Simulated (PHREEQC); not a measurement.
Brine: an equilibrium model

A solution holds 0.26 mol/kgw LiCl, 0.0095 mol/kgw K2SO4 and 0.00051 mol/kgw MgCl2, at 50 °C. It is in equilibrium with CO2 at log p = 0 (atm). Otherwise closed; pH follows from the charge balance.

Equilibrium calculation in PHREEQC: ion-association model, wateq4f.dat.

Task: Give the saturation index SI = log(IAP/K) of Magnesite (MgCO3), Epsomite (MgSO4:7H2O), before anything precipitates. Which could form?

Result: Magnesite -5.60; Epsomite -4.71. All of them are undersaturated. (pH 4.04.)

Constants without temperature data keep their 25 °C values here.
